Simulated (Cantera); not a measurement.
Cantera with NASA thermochemical tables; ideal gases at 1 bar, condensed phases pure. Values are per mole of reaction as written; species without (g) are pure solids or liquids, kept so even where they would boil at 1 bar. TiC, TiO: taken at fixed stoichiometry.

Between 300 and 2175 K, where is each reaction favourable under standard conditions?
- 11 TiO + 2 CO2(g) = 3 Ti3O5 + 2 TiC
- O2(g) + TiC = CO(g) + TiO(g)


- 11 TiO + 2 CO2(g) = 3 Ti3O5 + 2 TiC: ΔG° is -877 kJ at 300 K and -304 kJ at 2175 K; it stays negative (K > 1). ΔH° is -982 kJ and ΔS° -312 J/K at 2175 K.
- O2(g) + TiC = CO(g) + TiO(g): ΔG° is 67 kJ at 300 K and -282 kJ at 2175 K; it changes sign between 300 and 1275 K. ΔH° is 97 kJ and ΔS° 175 J/K at 2175 K.
